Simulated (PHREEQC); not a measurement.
**Sulfide liquor: an equilibrium model**

Consider water at 25 °C with 0.0049 mol H2S and 0.0026 mol FeCl2 per kg of water. Closed to the air; pH follows from the charge balance.

All values are PHREEQC results (ion-association model, phreeqc.dat), not measurements.

Problem. Give the saturation index SI = log(IAP/K) of Mackinawite (FeS), FeS(ppt) (FeS), before anything precipitates. Which could form?

Solution. Mackinawite +0.66; FeS(ppt) -0.08. Supersaturated: Mackinawite. (pH 4.01.)
